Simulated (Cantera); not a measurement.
A perfectly stirred reactor is fed with 37.0 % CH4, 63.0 % H2O, at 0.207 atm; it is held at 1700 K, and followed from long to short residence time.

Cantera simulation using GRI-Mech 3.0 (53 species, 325 reactions); the numbers are that mechanism's predictions, not measurements.

x: mole fraction; the columns are a selection and need not sum to one.

```
τ (s)    x CH4  x H2O    x H2O2  x CH2CO       x H  x CH3
------  ------  -----  --------  -------  --------  -----
1.5     0.0320  0.284  1.63e-12  2.74e-5  0.000221      …
0.80    0.0415  0.326  2.23e-12  4.08e-5  0.000208      …
0.42    0.0541  0.372  2.98e-12  5.71e-5  0.000192      …
0.22    0.0709  0.416  3.79e-12  7.37e-5  0.000173      …
0.12    0.0918  0.453  4.49e-12  8.61e-5  0.000153      …
0.060    0.123  0.490  5.17e-12  9.27e-5  0.000129      …
0.032    0.158  0.520  5.71e-12  9.02e-5  0.000108      …
0.017    0.198  0.546  6.26e-12  7.95e-5   8.63e-5      …
0.0087   0.242  0.571  6.85e-12  6.03e-5   6.49e-5      …
0.0046   0.281  0.592  7.29e-12  3.76e-5   4.60e-5      …
```

What belongs in the gaps?


- 1.5, x CH3: 0.000276
- 0.80, x CH3: 0.000365
- 0.42, x CH3: 0.000482
- 0.22, x CH3: 0.000636
- 0.12, x CH3: 0.000820
- 0.060, x CH3: 0.00109
- 0.032, x CH3: 0.00138
- 0.017, x CH3: 0.00172
- 0.0087, x CH3: 0.00209
- 0.0046, x CH3: 0.00242
